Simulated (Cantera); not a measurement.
Premixed flame

A freely propagating, adiabatic, planar premixed flame of C₂H₆ : O₂ : N₂ : H₂ = 1 : 2.5 : 9.5 : 0.76 (molar parts), unburnt at 575 K and 0.582 atm; mixture-averaged transport, grid criteria slope 0.08 and curve 0.16, no radiation.

Model: GRI-Mech 3.0 (53 species, 325 reactions), integrated in Cantera. Burning velocities carry a grid error of a few per cent, more on coarse grids.

```tsv
z (mm)	T (K)	u (m/s)	x C₂H₆	x O₂	x N₂O	x C₂H	x HO₂	x HCO
-1.92	576	0.960	0.0726	0.181	<1e-8	<1e-8	3.21e-7	<1e-8
-1.28	579	0.969	0.0723	0.181	<1e-8	<1e-8	2.70e-6	<1e-8
-0.960	593	0.996	0.0719	0.179	<1e-8	<1e-8	1.41e-5	<1e-8
-0.640	671	1.14	0.0695	0.172	<1e-8	<1e-8	9.83e-5	<1e-8
-0.320	1059	1.86	0.0484	0.133	<1e-8	<1e-8	0.000311	8.85e-7
-0.160	1429	2.58	0.0206	0.0907	<1e-8	5.81e-8	0.000223	2.02e-5
0	1771	3.28	0.00170	0.0444	1.01e-8	2.23e-6	7.39e-5	5.29e-5
0.160	1959	3.66	2.09e-5	0.0164	1.02e-8	5.94e-6	1.03e-5	2.67e-5
0.320	2034	3.80	5.80e-7	0.00552	<1e-8	4.30e-6	1.76e-6	9.34e-6
0.640	2075	3.87	<1e-8	0.000706	<1e-8	1.22e-6	1.71e-7	1.47e-6
1.28	2090	3.89	<1e-8	0.000108	<1e-8	1.21e-7	4.23e-8	2.08e-7
2.56	2099	3.90	<1e-8	7.52e-5	<1e-8	<1e-8	3.18e-8	9.99e-8
5.12	2110	3.92	<1e-8	5.17e-5	<1e-8	<1e-8	2.23e-8	8.16e-8
```
x: mole fraction of selected species; z is measured from the peak of heat release.

The laminar burning velocity is 95.8 cm/s, the thermal thickness is 0.640 mm and the peak x(C₂H) comes out as 5.95e-6. The peak x(HO₂) is 0.000316 and the peak x(HCO) comes out as 5.33e-5. The grid points is 147.
